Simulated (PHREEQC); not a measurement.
2.1 mol of Quartz (SiO2) reacts with 1 kg of water at 60 °C by the database's rate law, with 1.2 m² per mol, salt factor 1. Oxygen is held at 0.21 atm. The system is closed to CO2. Nothing may precipitate in this run.

The numbers come from PHREEQC with the ion-association model, phreeqc.dat.

Problem. Predict dissolved Si (mol/kgw), SI of Quartz at time (s) = 159000, 2520000, 4.00e7.

Solution. 
| time (s) | dissolved Si (mol/kgw) | SI of Quartz |
|---|---|---|
| 159000 | 3.69e-7 | -2.91 |
| 2520000 | 5.79e-6 | -1.72 |
| 4.00e7 | 7.99e-5 | -0.58 |

Complexes and solids missing from the database can't appear. Constants without temperature data keep their 25 °C values here.
